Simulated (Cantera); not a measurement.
An isothermal, constant-pressure homogeneous reactor starts with C2H4 : O2 : N2 = 0.0084 : 0.016 : 1 (molar parts), equivalence ratio 1.6, at 1025 K and 1200000 Pa. Integrator tolerance rtol = 1e-08.

Detailed kinetics in Cantera: GRI-Mech 3.0 (53 species, 325 reactions). GRI-Mech 3.0 was tuned for natural gas; its chemistry of ethylene as a main component is partial and can be far from experiment. The pressure lies above the range GRI-Mech 3.0 was tuned for (to about 10 atm).

What does this change do: O2 0.016 to 0.061 parts?


```tsv
quantity	before	after
x(C2H4) at 60.0 s	0.000426 (gas-phase equilibrium <1e-12)	<1e-12 (gas-phase equilibrium <1e-12)
x(O2) at 60.0 s	<1e-12 (gas-phase equilibrium <1e-12)	0.0335 (gas-phase equilibrium 0.0335)
x(H2) at 60.0 s	0.00179 (gas-phase equilibrium 0.00941)	1.53e-9 (gas-phase equilibrium 4.51e-12)
x(H) at 60.0 s	6.57e-10 (gas-phase equilibrium 1.23e-10)	<1e-12 (gas-phase equilibrium <1e-12)
x(O) at 60.0 s	<1e-12 (gas-phase equilibrium <1e-12)	3.44e-12 (gas-phase equilibrium 1.75e-11)
x(CH4) at 60.0 s	0.000371 (gas-phase equilibrium 2.79e-6)	<1e-12 (gas-phase equilibrium <1e-12)
```
The temperature is held fixed by assumption; the heat of reaction is taken as removed at once.

What does this change do: O2 0.016 to 0.007 parts?


```tsv
quantity	before	after
x(C2H4) at 60.0 s	0.000426 (gas-phase equilibrium <1e-12)	0.00318 (gas-phase equilibrium 6.58e-7)
x(O2) at 60.0 s	<1e-12 (gas-phase equilibrium <1e-12)	<1e-12 (gas-phase equilibrium <1e-12)
x(H2) at 60.0 s	0.00179 (gas-phase equilibrium 0.00941)	0.00185 (gas-phase equilibrium 0.0108)
x(H) at 60.0 s	6.57e-10 (gas-phase equilibrium 1.23e-10)	6.75e-10 (gas-phase equilibrium 1.32e-10)
x(O) at 60.0 s	<1e-12 (gas-phase equilibrium <1e-12)	<1e-12 (gas-phase equilibrium <1e-12)
x(CH4) at 60.0 s	0.000371 (gas-phase equilibrium 2.79e-6)	0.00102 (gas-phase equilibrium 0.00273)
```
